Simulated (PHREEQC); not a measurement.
Part of a PHREEQC output (ion-association model, wateq4f.dat) (species under 1e-09 mol/kgw left out):

```
Initial solution 1.

-----------------------------Solution composition------------------------------

	Elements           Molality       Moles

	C(4)              4.100e-06   4.100e-06
	Cl                8.000e-03   8.000e-03
	K                 5.000e-03   5.000e-03
	Mg                1.500e-03   1.500e-03

----------------------------Description of solution----------------------------

                                       pH  =   5.941      Charge balance
                                       pe  =   4.000
                        Activity of water  =   1.000
                 Ionic strength (mol/kgw)  =   9.501e-03
                       Mass of water (kg)  =   1.000e+00
                 Total alkalinity (eq/kg)  =  -1.315e-17
                       Total CO2 (mol/kg)  =   4.100e-06
                       Temperature (°C)  =  25.00
                  Electrical balance (eq)  =   1.632e-17
 Percent error, 100*(Cat-|An|)/(Cat+|An|)  =   0.00
                               Iterations  =   7
                                  Total H  = 1.110124e+02
                                  Total O  = 5.550623e+01

----------------------------Distribution of species----------------------------

                                               Log       Log       Log    mole V
   Species          Molality    Activity  Molality  Activity     Gamma  cm³/mol

   H+              1.253e-06   1.147e-06    -5.902    -5.941    -0.039      0.00
   OH-             9.673e-09   8.727e-09    -8.014    -8.059    -0.045     (0)
   H2O             5.551e+01   9.998e-01     1.744    -0.000     0.000     18.07
C(4)          4.100e-06
   CO2             2.860e-06   2.866e-06    -5.544    -5.543     0.001     (0)
   HCO3-           1.225e-06   1.111e-06    -5.912    -5.954    -0.042     (0)
   MgHCO3+         1.469e-08   1.327e-08    -7.833    -7.877    -0.044     (0)
Cl            8.000e-03
   Cl-             8.000e-03   7.220e-03    -2.097    -2.141    -0.045     (0)
K             5.000e-03
   K+              5.000e-03   4.512e-03    -2.301    -2.346    -0.045     (0)
Mg            1.500e-03
   Mg+2            1.500e-03   1.021e-03    -2.824    -2.991    -0.167     (0)
   MgHCO3+         1.469e-08   1.327e-08    -7.833    -7.877    -0.044     (0)
   MgOH+           3.552e-09   3.231e-09    -8.450    -8.491    -0.041     (0)

------------------------------Saturation indices-------------------------------

  Phase               SI** log IAP   log K(298 K,   1 atm)

  Brucite          -7.95      8.89   16.84  Mg(OH)2
  CO2(g)           -4.07     -5.54   -1.47  CO2
  H2(g)           -19.88    -23.03   -3.15  H2
  H2O(g)           -1.51     -0.00    1.51  H2O
  Magnesite        -5.30    -13.33   -8.03  MgCO3
  O2(g)           -43.43    -46.32   -2.89  O2

**For a gas, SI = log10(fugacity). Fugacity = pressure * phi / 1 atm.
  For ideal gases, phi = 1.
```

Q: What share of the C does its main species hold, and what mean charge does dissolved C carry?

A: CO2 holds 70 % of the C; over all its species the charge per C is -0.30.

No solid was allowed to form. Rows of some solids may be left out of the saturation table. The pe isn't typed and stays at its default of 4, so the indices of metals, sulfur and redox gases mean little.
